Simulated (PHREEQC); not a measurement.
Part of a PHREEQC output (Pitzer model, pitzer.dat) (species under 1e-09 mol/kgw left out):

```
Initial solution 1.

-----------------------------Solution composition------------------------------

	Elements           Molality       Moles

	C(4)              2.700e-02   2.700e-02
	Na                2.700e-02   2.700e-02
	S(6)              1.800e+00   1.800e+00

----------------------------Description of solution----------------------------

                                       pH  =  -0.515      Charge balance
                                       pe  =   4.000
    Specific Conductance (µS/cm,  33°C)  = 492514
                        Density (g/cm³)  =   1.09669
                               Volume (L)  =   1.07444
                        Activity of water  =   0.924
                 Ionic strength (mol/kgw)  =   2.580e+00
                       Mass of water (kg)  =   1.000e+00
                 Total alkalinity (eq/kg)  =  -3.573e+00
                       Total CO2 (mol/kg)  =   2.700e-02
                       Temperature (°C)  =  33.00
                  Electrical balance (eq)  =   7.482e-09
 Percent error, 100*(Cat-|An|)/(Cat+|An|)  =   0.00
                               Iterations  =  27
                         Gamma iterations  =   6
                      Osmotic coefficient  =   1.09820
                         Density of water  =   0.99470
                                  Total H  = 1.145854e+02
                                  Total O  = 6.276022e+01

----------------------------Distribution of species----------------------------

                                                    MacInnes  MacInnes
                                MacInnes       Log       Log       Log    mole V
   Species          Molality    Activity  Molality  Activity     Gamma  cm³/mol

   H+              2.163e+00   3.275e+00     0.335     0.515     0.180      0.00
   H2O             5.551e+01   9.236e-01     1.744    -0.035     0.000     18.11
C(4)          2.700e-02
   CO2             2.700e-02   2.848e-02    -1.569    -1.546     0.023     34.82
   HCO3-           1.897e-08   3.967e-09    -7.722    -8.402    -0.680     30.67
Na            2.700e-02
   Na+             2.700e-02   3.024e-02    -1.569    -1.519     0.049      0.58
S(6)          1.800e+00
   HSO4-           1.410e+00   1.056e+00     0.149     0.024    -0.125     42.05
   SO4-2           3.902e-01   2.702e-03    -0.409    -2.568    -2.160     22.75

------------------------------Saturation indices-------------------------------

  Phase               SI** log IAP   log K(306 K,   1 atm)

  Burkeite        -32.67    -33.45   -0.77  Na6CO3(SO4)2
  CO2(g)            0.01     -1.55   -1.56  CO2
  H2O(g)           -1.34     -0.03    1.30  H2O
  Mirabilite       -5.04     -5.95   -0.92  Na2SO4:10H2O
  Nahcolite        -9.46    -20.20  -10.74  NaHCO3
  Natron          -21.75    -22.58   -0.82  Na2CO3:10H2O
  Thenardite       -5.27     -5.61   -0.34  Na2SO4
  Trona           -31.11    -42.50  -11.38  Na3H(CO3)2:2H2O

**For a gas, SI = log10(fugacity). Fugacity = pressure * phi / 1 atm.
  For ideal gases, phi = 1.
```

Task: What share of the S does its main species hold, and what mean charge does dissolved S carry?

Result: HSO4- holds 78 % of the S; over all its species the charge per S is -1.22.

This is a speciation only: nothing precipitates in the calculation. Complexes and solids missing from the database can't appear. In brines, pH and single-ion activities rest on the MacInnes convention. Rows of some solids may be left out of the saturation table. The pe isn't typed and stays at its default of 4, so the indices of metals, sulfur and redox gases mean little. Solids whose constants lack an enthalpy keep their 25 °C log K in the table.
